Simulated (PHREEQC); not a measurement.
Part of a PHREEQC output (ion-association model, wateq4f.dat) (species under 1e-09 mol/kgw left out):

```
Initial solution 1.

-----------------------------Solution composition------------------------------

	Elements           Molality       Moles

	Cl                1.460e-01   1.460e-01
	K                 4.400e-02   4.400e-02
	Mg                5.100e-02   5.100e-02
	Na                1.420e-03   1.420e-03
	S(6)              7.100e-04   7.100e-04

----------------------------Description of solution----------------------------

                                       pH  =   6.559      Charge balance
                                       pe  =   4.000
                        Activity of water  =   0.996
                 Ionic strength (mol/kgw)  =   1.976e-01
                       Mass of water (kg)  =   1.000e+00
                 Total alkalinity (eq/kg)  =   5.550e-19
                       Temperature (°C)  =  25.00
                  Electrical balance (eq)  =  -2.791e-16
 Percent error, 100*(Cat-|An|)/(Cat+|An|)  =  -0.00
                               Iterations  =   5
                                  Total H  = 1.110124e+02
                                  Total O  = 5.550906e+01

----------------------------Distribution of species----------------------------

                                               Log       Log       Log    mole V
   Species          Molality    Activity  Molality  Activity     Gamma  cm³/mol

   H+              3.459e-07   2.760e-07    -6.461    -6.559    -0.098      0.00
   OH-             5.102e-08   3.612e-08    -7.292    -7.442    -0.150     (0)
   H2O             5.551e+01   9.959e-01     1.744    -0.002     0.000     18.07
Cl            1.460e-01
   Cl-             1.460e-01   1.041e-01    -0.836    -0.983    -0.147     (0)
K             4.400e-02
   K+              4.397e-02   3.134e-02    -1.357    -1.504    -0.147     (0)
   KSO4-           2.751e-05   2.055e-05    -4.560    -4.687    -0.127     (0)
Mg            5.100e-02
   Mg+2            5.064e-02   1.742e-02    -1.296    -1.759    -0.463     (0)
   MgSO4           3.641e-04   3.810e-04    -3.439    -3.419     0.020     (0)
   MgOH+           2.983e-07   2.282e-07    -6.525    -6.642    -0.116     (0)
Na            1.420e-03
   Na+             1.419e-03   1.056e-03    -2.848    -2.976    -0.128     (0)
   NaSO4-          6.615e-07   4.940e-07    -6.179    -6.306    -0.127     (0)
S(6)          7.100e-04
   MgSO4           3.641e-04   3.810e-04    -3.439    -3.419     0.020     (0)
   SO4-2           3.177e-04   9.332e-05    -3.498    -4.030    -0.532     (0)
   KSO4-           2.751e-05   2.055e-05    -4.560    -4.687    -0.127     (0)
   NaSO4-          6.615e-07   4.940e-07    -6.179    -6.306    -0.127     (0)
   HSO4-           3.432e-09   2.504e-09    -8.465    -8.601    -0.137     (0)

------------------------------Saturation indices-------------------------------

  Phase               SI** log IAP   log K(298 K,   1 atm)

  Brucite          -5.48     11.36   16.84  Mg(OH)2
  Epsomite         -3.66     -5.80   -2.14  MgSO4:7H2O
  H2(g)           -21.12    -24.27   -3.15  H2
  H2O(g)           -1.51     -0.00    1.51  H2O
  Halite           -5.54     -3.96    1.58  NaCl
  Mirabilite       -8.89    -10.00   -1.11  Na2SO4:10H2O
  O2(g)           -40.95    -43.85   -2.89  O2
  Thenardite       -9.80     -9.98   -0.18  Na2SO4

**For a gas, SI = log10(fugacity). Fugacity = pressure * phi / 1 atm.
  For ideal gases, phi = 1.
```

Q: What share of the S does its main species hold, and what mean charge does dissolved S carry?

A: MgSO4 holds 51 % of the S; over all its species the charge per S is -0.93.

This is a speciation only: nothing precipitates in the calculation. Species that the database lacks are ignored. Rows of some solids may be left out of the saturation table. The pe isn't typed and stays at its default of 4, so the indices of metals, sulfur and redox gases mean little.
